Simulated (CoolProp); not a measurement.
The fluid at 402.66 K and 6.88 MPa is throttled through a valve to 3.73 MPa with no heat exchange. The same conditions are run with several fluids, on thermodynamics alone (safety and materials aside).

Values from CoolProp's reference Helmholtz-energy equation of state of each fluid (the fluoroketone C6F12O (FK-5-1-12): McLinden 2015; n-butane: Bücker 2006; diethyl ether: Thol 2014; 1-butene: Lemmon 2005; n-octane: Beckmüller 2019).

Problem. Rank the fluoroketone C6F12O (FK-5-1-12), n-butane, diethyl ether, 1-butene, n-octane by temperature change (K), highest first.

Solution. n-octane (+0.8), diethyl ether (-0.2), the fluoroketone C6F12O (FK-5-1-12) (-0.4), n-butane (-2.1), 1-butene (-3.0)

```
fluid                                final density (kg/m³)
-----------------------------------  ---------------------
the fluoroketone C6F12O (FK-5-1-12)                   1270
n-butane                                               424
diethyl ether                                          574
1-butene                                               422
n-octane                                               614
```
